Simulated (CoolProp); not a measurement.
A simple Rankine cycle with isopentane: condensing at 302.15 K, boiler at 0.856 MPa, turbine inlet 386.2 K, turbine efficiency 0.6, pump efficiency 0.7, no recuperator. Each further row changes one setting.

The numbers come from the reference Helmholtz-energy equation of state, Lemmon 2006 in CoolProp. It is a short technical equation, of lower accuracy than the large ones.

```json
[
 {"case": "as stated", "thermal efficiency (%)": "9.6", "net work (kJ/kg)": "[?]", "heat in (kJ/kg)": "475", "turbine exit temperature (K)": "350.1", "volume ratio over the turbine": "8.78"},
 {"case": "turbine inlet 406.2 K", "thermal efficiency (%)": "9.4", "net work (kJ/kg)": "[?]", "heat in (kJ/kg)": "[?]", "turbine exit temperature (K)": "371.8", "volume ratio over the turbine": "[?]"},
 {"case": "condensing temperature 294.15 K", "thermal efficiency (%)": "10.5", "net work (kJ/kg)": "51.8", "heat in (kJ/kg)": "493", "turbine exit temperature (K)": "346.3", "volume ratio over the turbine": "11.6"},
 {"case": "boiler pressure 0.599 MPa", "thermal efficiency (%)": "[?]", "net work (kJ/kg)": "[?]", "heat in (kJ/kg)": "485", "turbine exit temperature (K)": "358.4", "volume ratio over the turbine": "[?]"},
 {"case": "turbine efficiency 0.5", "thermal efficiency (%)": "7.9", "net work (kJ/kg)": "37.7", "heat in (kJ/kg)": "475", "turbine exit temperature (K)": "354.2", "volume ratio over the turbine": "8.89"}
]
```

Problem. What belongs in the gaps?

Solution. 
- as stated, net work (kJ/kg): 45.6
- turbine inlet 406.2 K, net work (kJ/kg): 49.3
- turbine inlet 406.2 K, heat in (kJ/kg): 521
- turbine inlet 406.2 K, volume ratio over the turbine: 8.54
- boiler pressure 0.599 MPa, thermal efficiency (%): 8.2
- boiler pressure 0.599 MPa, net work (kJ/kg): 39.8
- boiler pressure 0.599 MPa, volume ratio over the turbine: 5.84
